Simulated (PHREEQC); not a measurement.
Part of a PHREEQC output (ion-association model, phreeqc.dat) (species under 1e-09 mol/kgw left out):

```
Initial solution 1.

-----------------------------Solution composition------------------------------

	Elements           Molality       Moles

	Cl                1.000e-01   1.000e-01
	Li                1.120e-01   1.120e-01
	Mn(2)             1.700e-04   1.700e-04
	S(6)              5.617e-02   5.617e-02

----------------------------Description of solution----------------------------

                                       pH  =   1.288      Charge balance
                                       pe  =   4.000
    Specific Conductance (µS/cm,  25°C)  = 30420
                        Density (g/cm³)  =   1.00338
                               Volume (L)  =   1.00643
                        Activity of water  =   0.994
                 Ionic strength (mol/kgw)  =   1.921e-01
                       Mass of water (kg)  =   1.000e+00
                 Total alkalinity (eq/kg)  =  -1.000e-01
                       Temperature (°C)  =  25.00
                  Electrical balance (eq)  =  -1.026e-10
 Percent error, 100*(Cat-|An|)/(Cat+|An|)  =  -0.00
                               Iterations  =   8
                                  Total H  = 1.111124e+02
                                  Total O  = 5.573090e+01

----------------------------Distribution of species----------------------------

                                               Log       Log       Log    mole V
   Species          Molality    Activity  Molality  Activity     Gamma  cm³/mol

   H+              6.440e-02   5.147e-02    -1.191    -1.288    -0.097      0.00
   H2O             5.551e+01   9.944e-01     1.744    -0.002     0.000     18.07
Cl            1.000e-01
   Cl-             9.998e-02   7.184e-02    -1.000    -1.144    -0.144     18.45
   MnCl+           1.551e-05   1.150e-05    -4.809    -4.939    -0.130     -2.88
   MnCl2           3.450e-07   3.606e-07    -6.462    -6.443     0.019     85.89
   MnCl3-          9.624e-09   7.134e-09    -8.017    -8.147    -0.130     44.21
Li            1.120e-01
   Li+             1.094e-01   8.300e-02    -0.961    -1.081    -0.120     -1.03
   LiSO4-          2.601e-03   1.928e-03    -2.585    -2.715    -0.130     (0)
Mn(2)         1.700e-04
   Mn+2            1.186e-04   3.928e-05    -3.926    -4.406    -0.480    -17.58
   MnSO4           3.557e-05   3.718e-05    -4.449    -4.430     0.019     22.54
   MnCl+           1.551e-05   1.150e-05    -4.809    -4.939    -0.130     -2.88
   MnCl2           3.450e-07   3.606e-07    -6.462    -6.443     0.019     85.89
   MnCl3-          9.624e-09   7.134e-09    -8.017    -8.147    -0.130     44.21
S(6)          5.617e-02
   HSO4-           3.560e-02   2.663e-02    -1.449    -1.575    -0.126     40.64
   SO4-2           1.793e-02   5.322e-03    -1.746    -2.274    -0.528     16.05
   LiSO4-          2.601e-03   1.928e-03    -2.585    -2.715    -0.130     (0)
   MnSO4           3.557e-05   3.718e-05    -4.449    -4.430     0.019     22.54

------------------------------Saturation indices-------------------------------

  Phase               SI** log IAP   log K(298 K,   1 atm)

  H2(g)           -10.63    -13.73   -3.10  H2
  H2O(g)           -1.51     -0.00    1.50  H2O
  Hausmannite     -55.95      5.08   61.03  Mn3O4
  Manganite       -21.89      3.45   25.34  MnOOH
  O2(g)           -62.04    -64.93   -2.89  O2
  Pyrochroite     -17.03     -1.83   15.20  Mn(OH)2
  Pyrolusite      -32.64      8.74   41.38  MnO2:H2O

**For a gas, SI = log10(fugacity). Fugacity = pressure * phi / 1 atm.
  For ideal gases, phi = 1.
```

Q: What share of the Li does its main species hold, and what mean charge does dissolved Li carry?

A: Li+ holds 98 % of the Li; over all its species the charge per Li is 0.95.

Precipitation was switched off in this run. Species that the database lacks are ignored. Rows of some solids may be left out of the saturation table. The pe isn't typed and stays at its default of 4, so the indices of metals, sulfur and redox gases mean little.
